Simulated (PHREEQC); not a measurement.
PHREEQC input (ion-association model, phreeqc.dat):

```
SOLUTION 1
  temp 25
  units mol/kgw
  pH 7 charge
  N(-3) 0.03
  C(4) 0.0013
  Br 0.13
  K 0.13
END
```

Output (species under 1e-08 mol/kgw left out):

```
Initial solution 1.

-----------------------------Solution composition------------------------------

	Elements           Molality       Moles

	Br                1.300e-01   1.300e-01
	C(4)              1.300e-03   1.300e-03
	K                 1.300e-01   1.300e-01
	N(-3)             3.000e-02   3.000e-02

----------------------------Description of solution----------------------------

                                       pH  =  10.422      Charge balance
                                       pe  =   4.000
    Specific Conductance (µS/cm,  25°C)  = 16133
                        Density (g/cm³)  =   1.00788
                               Volume (L)  =   1.00812
                        Activity of water  =   0.995
                 Ionic strength (mol/kgw)  =   1.336e-01
                       Mass of water (kg)  =   1.000e+00
                 Total alkalinity (eq/kg)  =   3.000e-02
                       Total CO2 (mol/kg)  =   1.300e-03
                       Temperature (°C)  =  25.00
                  Electrical balance (eq)  =   6.592e-16
 Percent error, 100*(Cat-|An|)/(Cat+|An|)  =   0.00
                               Iterations  =   8
                                  Total H  = 1.111058e+02
                                  Total O  = 5.551048e+01

----------------------------Distribution of species----------------------------

                                               Log       Log       Log    mole V
   Species          Molality    Activity  Molality  Activity     Gamma  cm³/mol

   OH-             3.600e-04   2.661e-04    -3.444    -3.575    -0.131     -3.65
   H2O             5.551e+01   9.950e-01     1.744    -0.002     0.000     18.07
Br            1.300e-01
   Br-             1.300e-01   9.482e-02    -0.886    -1.023    -0.137     24.86
C(4)          1.300e-03
   CO3-2           9.493e-04   3.350e-04    -3.023    -3.475    -0.452     -3.95
   HCO3-           3.507e-04   2.703e-04    -3.455    -3.568    -0.113     25.30
   CO2             2.241e-08   2.311e-08    -7.649    -7.636     0.013     34.43
K             1.300e-01
   K+              1.300e-01   9.654e-02    -0.886    -1.015    -0.129      9.28
N(-3)         3.000e-02
   NH3             2.739e-02   2.825e-02    -1.562    -1.549     0.013     24.42
   NH4+            2.609e-03   1.876e-03    -2.583    -2.727    -0.143     18.20

------------------------------Saturation indices-------------------------------

  Phase               SI** log IAP   log K(298 K,   1 atm)

  CO2(g)           -6.17     -7.64   -1.47  CO2
  H2(g)           -28.89    -31.99   -3.10  H2
  H2O(g)           -1.50     -0.00    1.50  H2O
  NH3(g)           -3.35     -1.55    1.80  NH3
  O2(g)           -25.50    -28.40   -2.89  O2

**For a gas, SI = log10(fugacity). Fugacity = pressure * phi / 1 atm.
  For ideal gases, phi = 1.
```

No solid was allowed to form. Rows of some solids may be left out of the saturation table. The pe isn't typed and stays at its default of 4, so the indices of metals, sulfur and redox gases mean little.
